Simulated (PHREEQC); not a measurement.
PHREEQC input (ion-association model, wateq4f.dat):

```
SOLUTION 1
  temp 25
  units mol/kgw
  pH 7 charge
  Cl 0.13
  Se(6) 0.0042
END
```

Output (species under 1e-10 mol/kgw left out):

```
Initial solution 1.

-----------------------------Solution composition------------------------------

	Elements           Molality       Moles

	Cl                1.300e-01   1.300e-01
	Se(6)             4.200e-03   4.200e-03

----------------------------Description of solution----------------------------

                                       pH  =   0.958      Charge balance
                                       pe  =   4.000
                        Activity of water  =   0.995
                 Ionic strength (mol/kgw)  =   1.368e-01
                       Mass of water (kg)  =   1.000e+00
                 Total alkalinity (eq/kg)  =  -1.384e-01
                       Temperature (°C)  =  25.00
                  Electrical balance (eq)  =  -1.654e-13
 Percent error, 100*(Cat-|An|)/(Cat+|An|)  =  -0.00
                               Iterations  =   8
                                  Total H  = 1.111508e+02
                                  Total O  = 5.552302e+01

----------------------------Distribution of species----------------------------

                                               Log       Log       Log    mole V
   Species          Molality    Activity  Molality  Activity     Gamma  cm³/mol

   H+              1.355e-01   1.101e-01    -0.868    -0.958    -0.090      0.00
   H2O             5.551e+01   9.954e-01     1.744    -0.002     0.000     18.07
Cl            1.300e-01
   Cl-             1.300e-01   9.630e-02    -0.886    -1.016    -0.130     (0)
Se(6)         4.200e-03
   HSeO4-          2.906e-03   2.221e-03    -2.537    -2.653    -0.117     (0)
   SeO4-2          1.294e-03   4.413e-04    -2.888    -3.355    -0.467     (0)

------------------------------Saturation indices-------------------------------

  Phase               SI** log IAP   log K(298 K,   1 atm)

  H2(g)            -9.92    -13.07   -3.15  H2
  H2O(g)           -1.51     -0.00    1.51  H2O
  O2(g)           -63.36    -66.25   -2.89  O2

**For a gas, SI = log10(fugacity). Fugacity = pressure * phi / 1 atm.
  For ideal gases, phi = 1.
```

No solid was allowed to form. Rows of some solids may be left out of the saturation table. The pe isn't typed and stays at its default of 4, so the indices of metals, sulfur and redox gases mean little.
